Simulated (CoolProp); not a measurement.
Acetone at 400.85 K and 8.11 MPa is throttled through a valve to 5.09 MPa with no heat exchange. Each further row changes one setting.

Computed with CoolProp (reference Helmholtz-energy equation of state, Lemmon 2006). It is a short technical equation, of lower accuracy than the large ones.

```
case                      temperature change (K)  final density (kg/m³)
------------------------  ----------------------  ---------------------
as stated                                   +0.3                    666
outlet pressure 1.53 MPa                    +0.6                    656
outlet pressure 6.62 MPa                    +0.2                    670
```
